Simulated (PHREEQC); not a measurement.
Predominance of As at 10 °C: total As 4e-05 mol/kgw, in an inert sodium salt; pH is set by adding NaOH or an inert acid, and the ionic strength runs from 0.10 to 0.23 mol/kgw over the map. No CO2 enters from the air. The second axis is pe, inside the stability field of water, with full redox equilibrium. Only these solids could form: Arsenolite, As_native.  Each point names the form that holds most of the As.

The numbers come from PHREEQC with the ion-association model, wateq4f.dat.

**Question.** Which form predominates at each of these points? (1) pH 9, pe 9 (Eh 0.51 V); (2) pH 1, pe 4 (Eh 0.22 V); (3) pH 4, pe 10 (Eh 0.56 V); (4) pH 1, pe 0 (Eh 0.00 V); (5) pH 4, pe 16 (Eh 0.90 V); (6) pH 13, pe 2 (Eh 0.11 V); (7) pH 1, pe 14 (Eh 0.79 V).

**Answer.** (1) HAsO4-2; (2) H3AsO3 (aq); (3) H2AsO4-; (4) As_native (solid); (5) H2AsO4-; (6) AsO4-3; (7) H3AsO4 (aq).

Phases and species missing from the database can't appear, and slow reactions may keep a real system off this map. Away from 25 °C the constants follow the database's enthalpies or fits; those with neither stay at their 25 °C values.
